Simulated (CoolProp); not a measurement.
The fluid at 293.15 K and 12.2 MPa is throttled through a valve to 6.75 MPa with no heat exchange. The same conditions are run with several fluids, on thermodynamics alone (safety and materials aside).

Values from CoolProp's reference Helmholtz-energy equation of state of each fluid (diethyl ether: Thol 2014; CHF3 (R23): Penoncello 2003; R11: Jacobsen 1992; methanol: de Reuck 1993; R143a: Lemmon and Jacobsen 2000).

| fluid | temperature change (K) | final density (kg/m³) |
|---|---|---|
| diethyl ether | ___ | ___ |
| CHF3 (R23) | ___ | ___ |
| R11 | ___ | ___ |
| methanol | ___ | 796 |
| R143a | +0.4 | ___ |

### Question
What belongs in the gaps?

### Answer

- diethyl ether, temperature change (K): +1.9
- diethyl ether, final density (kg/m³): 720
- CHF3 (R23), temperature change (K): -3.3
- CHF3 (R23), final density (kg/m³): 975
- R11, temperature change (K): +2.4
- R11, final density (kg/m³): 1500
- methanol, temperature change (K): +1.8
- R143a, final density (kg/m³): 991
